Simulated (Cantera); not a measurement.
A closed system holds: 1 mol Si, 9.9 mol CO, a varied amount of NH₃, held at 1527 °C and 16.0 bar.

Equilibrium computed with Cantera from the NASA thermochemical tables; the gas is ideal and each condensed phase is pure. Candidate condensed phases: C, C₆H₆, C₇H₈, C₈H₁₈, H₂O, Si, SiC, SiO₂, Si₂N₂O, Si₃N₄; 151 gas species. Mutual solubility and eutectic melting of coexisting phases are not modelled. The tables hold silica as quartz up to 1696 K and as liquid above; real silica turns to tridymite and cristobalite and melts near 1996 K. Gases not in the tables: Si(OH)₄. The numbers say what is thermodynamically allowed, not how fast it happens.

Q: Which condensed phases are stable at each of these points (n(NH₃) (mol)): 2.4, 3, 3.7, 4.6, 5.8, 7.3, 9.1, 11, 14?

A: 
```tsv
n(NH₃) (mol)	condensed phases	Si condensed (%)
2.4	C(graphite) + SiO₂(condensed)	99.9
3	C(graphite) + SiO₂(condensed)	99.9
3.7	C(graphite) + SiO₂(condensed)	99.9
4.6	C(graphite) + SiO₂(condensed)	99.9
5.8	C(graphite) + SiO₂(condensed)	99.9
7.3	C(graphite) + SiO₂(condensed) + Si₂N₂O(s)	99.8
9.1	C(graphite) + Si₂N₂O(s)	99.8
11	C(graphite) + Si₂N₂O(s)	99.8
14	C(graphite) + Si₂N₂O(s)	99.8
```

From 2.4 mol NH₃ to 5.8 mol NH₃ the condensed part is C(graphite) + SiO₂(condensed). At 7.3 mol NH₃ the condensed part is C(graphite) + SiO₂(condensed) + Si₂N₂O(s). From 9.1 mol NH₃ to 14 mol NH₃ the condensed part is C(graphite) + Si₂N₂O(s).
